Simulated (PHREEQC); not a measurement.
## Spent oxide etchant

Consider water at 25 °C with 19 mmol/kgw HF, 0.47 mmol/kgw (NH4)2SiF6, 0.78 mmol/kgw H3BO3 and 180 mmol/kgw H2SO4. It is in equilibrium with CO2 at log p = -2 (atm). Otherwise closed; pH follows from the charge balance.

All values are PHREEQC results (ion-association model, wateq4f.dat), not measurements.

**Question.** Give the saturation index SI = log(IAP/K) of Quartz (SiO2), Chalcedony (SiO2), SiO2(a) (SiO2), before anything precipitates. Which could form?

**Answer.** Quartz -1.75; Chalcedony -2.18; SiO2(a) -3.02. All of them are undersaturated. (pH 0.79.)

wateq4f.dat counts part of the HF as a dimer, H2F2, which phreeqc.dat doesn't know; its constant is uncertain. SiF6-2 is the database's only silicon fluoride. Real BF4- forms and hydrolyses slowly; the run takes it at equilibrium.

A positive SI says that a solid can form, not how fast.
